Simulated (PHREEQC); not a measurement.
Part of a PHREEQC output (ion-association model, phreeqc.dat) (species under 1e-09 mol/kgw left out):

```
Initial solution 1.

-----------------------------Solution composition------------------------------

	Elements           Molality       Moles

	C(4)              7.300e-03   7.300e-03
	Cl                2.700e-03   2.700e-03
	K                 7.100e-03   7.100e-03
	Li                2.700e-03   2.700e-03
	Na                4.000e-04   4.000e-04

----------------------------Description of solution----------------------------

                                       pH  =   8.926      Charge balance
                                       pe  =   4.000
    Specific Conductance (µS/cm,   5°C)  = 653
                        Density (g/cm³)  =   1.00055
                               Volume (L)  =   1.00029
                        Activity of water  =   1.000
                 Ionic strength (mol/kgw)  =   1.042e-02
                       Mass of water (kg)  =   1.000e+00
                 Total alkalinity (eq/kg)  =   7.500e-03
                       Total CO2 (mol/kg)  =   7.300e-03
                       Temperature (°C)  =   5.00
                  Electrical balance (eq)  =  -1.209e-12
 Percent error, 100*(Cat-|An|)/(Cat+|An|)  =  -0.00
                               Iterations  =   7
                                  Total H  = 1.110195e+02
                                  Total O  = 5.552809e+01

----------------------------Distribution of species----------------------------

                                               Log       Log       Log    mole V
   Species          Molality    Activity  Molality  Activity     Gamma  cm³/mol

   OH-             1.742e-06   1.570e-06    -5.759    -5.804    -0.045     -5.45
   H+              1.298e-09   1.187e-09    -8.887    -8.926    -0.039      0.00
   H2O             5.551e+01   9.997e-01     1.744    -0.000     0.000     18.02
C(4)          7.300e-03
   HCO3-           7.051e-03   6.389e-03    -2.152    -2.195    -0.043     22.45
   CO3-2           2.227e-04   1.502e-04    -3.652    -3.823    -0.171     -8.39
   CO2             2.484e-05   2.490e-05    -4.605    -4.604     0.001     33.37
   NaHCO3          1.457e-06   1.461e-06    -5.836    -5.835     0.001      1.80
   NaCO3-          3.782e-07   3.416e-07    -6.422    -6.466    -0.044     -4.00
Cl            2.700e-03
   Cl-             2.700e-03   2.435e-03    -2.569    -2.613    -0.045     17.02
K             7.100e-03
   K+              7.100e-03   6.401e-03    -2.149    -2.194    -0.045      8.16
Li            2.700e-03
   Li+             2.700e-03   2.451e-03    -2.569    -2.611    -0.042     -0.66
Na            4.000e-04
   Na+             3.982e-04   3.602e-04    -3.400    -3.444    -0.044     -2.85
   NaHCO3          1.457e-06   1.461e-06    -5.836    -5.835     0.001      1.80
   NaCO3-          3.782e-07   3.416e-07    -6.422    -6.466    -0.044     -4.00

------------------------------Saturation indices-------------------------------

  Phase               SI** log IAP   log K(278 K,   1 atm)

  CO2(g)           -3.41     -4.60   -1.19  CO2
  H2(g)           -25.87    -28.91   -3.03  H2
  H2O(g)           -2.06     -0.00    2.06  H2O
  Halite           -7.61     -6.06    1.55  NaCl
  O2(g)           -38.77    -41.48   -2.71  O2
  Sylvite          -5.60     -4.81    0.79  KCl

**For a gas, SI = log10(fugacity). Fugacity = pressure * phi / 1 atm.
  For ideal gases, phi = 1.
```

Task: What share of the C does its main species hold, and what mean charge does dissolved C carry?

Result: HCO3- holds 97 % of the C; over all its species the charge per C is -1.03.

Precipitation was switched off in this run. Away from 25 °C the constants follow the database's enthalpies or fits; those with neither stay at their 25 °C values. Rows of some solids may be left out of the saturation table. The pe isn't typed and stays at its default of 4, so the indices of metals, sulfur and redox gases mean little. Solids whose constants lack an enthalpy keep their 25 °C log K in the table.
